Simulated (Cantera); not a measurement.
Cantera run, input and output.

```python
import numpy as np
import cantera as ct

gas = ct.Solution("gri30.yaml")
gas.TPX = 625, 500000, {'CH4': 1, 'H2': 0.039, 'O2': 3.42, 'N2': 12.9}
inlet = ct.Reservoir(gas, clone=True)
gas.equilibrate("HP")  # start burning
reactor = ct.IdealGasConstPressureReactor(gas, energy="on", clone=False)
exhaust = ct.Reservoir(gas, clone=True)
tau = [0.36, 0.12, 0.039, 0.013, 0.0044, 0.0015, 0.00048, 0.00016, 5.4e-05, 1.8e-05][0]
for a, b in ((inlet, reactor), (reactor, exhaust)):
    ct.MassFlowController(a, b, mdot=lambda t: reactor.mass / tau)
net = ct.ReactorNet([reactor])
show = ['CH4', 'H2', 'O2', 'H2O2', 'C2H4', 'CH2CO']

rows = []
print(f"{'tau/s':>10s}{'T/K':>9s}" + "".join(f"{s:>11s}" for s in show))
for tau in [0.36, 0.12, 0.039, 0.013, 0.0044, 0.0015, 0.00048, 0.00016, 5.4e-05, 1.8e-05]:
    net.initial_time = 0.0
    net.advance(30 * tau)
    before = gas.X
    net.advance(40 * tau)
    drift = np.max(np.abs(gas.X - before) / (gas.X + 1e-9))
    rows.append([gas.T, *gas[show].X, drift])
    print(f"{tau:10.3e}{gas.T:9.1f}" + "".join(f"{x:11.3e}" for x in gas[show].X))
```

Output:

```
     tau/s      T/K        CH4         H2         O2       H2O2       C2H4      CH2CO
 3.600e-01   1905.1  9.899e-07  2.784e-05  8.049e-02  1.029e-07  2.735e-11  1.624e-11
 1.200e-01   1904.9  2.779e-06  3.263e-05  8.056e-02  1.096e-07  2.089e-10  1.092e-10
 3.900e-02   1903.6  7.359e-06  4.578e-05  8.060e-02  1.277e-07  1.348e-09  7.050e-10
 1.300e-02   1900.7  1.715e-05  7.698e-05  8.067e-02  1.680e-07  6.159e-09  3.492e-09
 4.400e-03   1894.8  3.667e-05  1.441e-04  8.082e-02  2.437e-07  2.111e-08  1.360e-08
 1.500e-03   1883.5  7.609e-05  2.804e-04  8.120e-02  3.689e-07  6.060e-08  4.547e-08
 4.800e-04   1859.9  1.685e-04  5.694e-04  8.219e-02  5.789e-07  1.718e-07  1.530e-07
 1.600e-04   1813.3  4.026e-04  1.111e-03  8.469e-02  9.047e-07  5.362e-07  5.430e-07
 5.400e-05    625.0  5.761e-02  2.247e-03  1.970e-01  6.133e-19  3.286e-18  6.253e-19
 1.800e-05    625.0  5.761e-02  2.247e-03  1.970e-01  5.212e-22  2.500e-21  4.757e-22
```

Detailed kinetics in Cantera: GRI-Mech 3.0 (53 species, 325 reactions).
